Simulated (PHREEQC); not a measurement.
Sulfide liquor (model solution)

Solution (25 °C): 0.02 mol/kgw H2S, 0.087 mol/kgw NaOH and 8.3e-05 mol/kgw ZnCl2. Closed to the air; pH follows from the charge balance.

Model: ion-association model, phreeqc.dat, run in PHREEQC.

Give the saturation index SI = log(IAP/K) of Sphalerite (ZnS), Zn(OH)2(e) (Zn(OH)2), before anything precipitates. Which could form?

Sphalerite +7.24; Zn(OH)2(e) -1.12. Supersaturated: Sphalerite. (pH 12.63.)

With this much S-2 the pH rests on the database's HS-/S-2 constant; if that pK is higher, the solution is more alkaline. The database's pK near 12.9 for HS-/S-2 is now thought far too low, so its S-2 is overstated.

A positive SI says that a solid can form, not how fast.
